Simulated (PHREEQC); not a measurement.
A made-up water analysis in mg/kgw, 25 °C, pH 3, pe 8.8: Na 549; K 97.7; Ca 109; Mg 243; Cl 471; S(6) as SO4 1990; Zn 0.371; Li 1.27; Cu(2) 3.72; Si as SiO2 7.97; Sr 51.5.

Cl is adjusted to close the charge balance.
Valence states are taken as typed.

Equilibrium calculation in PHREEQC: ion-association model, wateq4f.dat.

This is a speciation only: nothing precipitates in the calculation.

Question: Predict the ionic strength.

Answer: ionic strength 0.0662 mol/kgw.

Question: In which forms is Li present?

Answer: Li+ 97 %, LiSO4- 2.6 % of the Li.

Saturation is exceeded, for instance for Celestite, Quartz (slow to form); the values hold only as long as no solid forms.
